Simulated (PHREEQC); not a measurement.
PHREEQC input (ion-association model, phreeqc.dat):

```
SOLUTION 1
  temp 60
  units mmol/kgw
  pH 7 charge
END
USE solution 1
INCREMENTAL_REACTIONS true
KINETICS 1
  Quartz
    -formula SiO2
    -m0 0.16
    -parms 4 1
  -steps 50000 29200 46800 73000 116000 185000 292000 468000 730000 1.16e+06 1.85e+06 2.92e+06 4.68e+06 7.3e+06 1.16e+07 1.85e+07
  -cvode true
EQUILIBRIUM_PHASES 1
  O2(g) -0.68 10
SELECTED_OUTPUT 1
  -reset false
  -pH true
  -pe true
  -ionic_strength true
  -water true
  -kinetic_reactants Quartz
  -totals Si
  -molalities H+ H4SiO4 OH- O2 H3SiO4- H2SiO4-2
  -saturation_indices Quartz
PRINT
  -reset false
END
```

Selected output (columns that matter, 16 of 16 rows; time (s) added in front):

```
time (s)	pH	mu	Si	m_H+	m_H4SiO4	m_OH-	si_Quartz	k_Quartz	dk_Quartz
50000	6.5076	3.1095e-07	2.9464e-08	3.1095e-07	2.9427e-08	3.1091e-07	-4.0121	0.16	-2.9464e-08
79200	6.5076	3.1096e-07	4.667e-08	3.1096e-07	4.6611e-08	3.109e-07	-3.8123	0.16	-1.7206e-08
126000	6.5076	3.1098e-07	7.4244e-08	3.1098e-07	7.415e-08	3.1088e-07	-3.6107	0.16	-2.7574e-08
199000	6.5075	3.11e-07	1.1725e-07	3.11e-07	1.171e-07	3.1086e-07	-3.4123	0.16	-4.3005e-08
315000	6.5075	3.1105e-07	1.8557e-07	3.1105e-07	1.8533e-07	3.1081e-07	-3.2129	0.16	-6.8319e-08
500000	6.5074	3.1112e-07	2.9448e-07	3.1112e-07	2.9411e-07	3.1074e-07	-3.0123	0.16	-1.0892e-07
792000	6.5072	3.1123e-07	4.6631e-07	3.1123e-07	4.6572e-07	3.1064e-07	-2.8127	0.16	-1.7182e-07
1.26e+06	6.507	3.114e-07	7.4149e-07	3.114e-07	7.4055e-07	3.1046e-07	-2.6113	0.16	-2.7518e-07
1.99e+06	6.5066	3.1167e-07	1.1702e-06	3.1167e-07	1.1687e-06	3.1019e-07	-2.4131	0.16	-4.2874e-07
3.15e+06	6.506	3.121e-07	1.8503e-06	3.121e-07	1.8479e-06	3.0977e-07	-2.2142	0.16	-6.8003e-07
5e+06	6.5051	3.1278e-07	2.9316e-06	3.1278e-07	2.9279e-06	3.0909e-07	-2.0143	0.16	-1.0813e-06
7.92e+06	6.5036	3.1385e-07	4.6304e-06	3.1385e-07	4.6246e-06	3.0804e-07	-1.8158	0.16	-1.6988e-06
1.26e+07	6.5012	3.1554e-07	7.3332e-06	3.1554e-07	7.3241e-06	3.0639e-07	-1.6161	0.15999	-2.7028e-06
1.99e+07	6.4977	3.1813e-07	1.15e-05	3.1813e-07	1.1486e-05	3.0389e-07	-1.4207	0.15999	-4.1672e-06
3.15e+07	6.4923	3.2214e-07	1.8002e-05	3.2214e-07	1.798e-05	3.0012e-07	-1.226	0.15998	-6.5018e-06
5e+07	6.4841	3.2824e-07	2.8073e-05	3.2824e-07	2.8039e-05	2.9455e-07	-1.0331	0.15997	-1.0071e-05
```

Away from 25 °C the constants follow the database's enthalpies or fits; those with neither stay at their 25 °C values.
